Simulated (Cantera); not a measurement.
An isothermal, constant-pressure homogeneous reactor starts with 0.219 % C2H6, 0.229 % O2, 99.6 % N2, at 1375 K and 653 Torr.

Detailed kinetics in Cantera: GRI-Mech 3.0 (53 species, 325 reactions).

Task: Predict: x(C2H6) at 50.0 s; x(H2) at 50.0 s; x(CO) at 50.0 s; x(C2H4) at 50.0 s.

Result: 
- x(C2H6) at 50.0 s: 2.40e-8 (gas-phase equilibrium <1e-12)
- x(H2) at 50.0 s: 0.00349 (gas-phase equilibrium 0.00638)
- x(CO) at 50.0 s: 0.00199 (gas-phase equilibrium 0.00430)
- x(C2H4) at 50.0 s: 3.05e-6 (gas-phase equilibrium <1e-12)
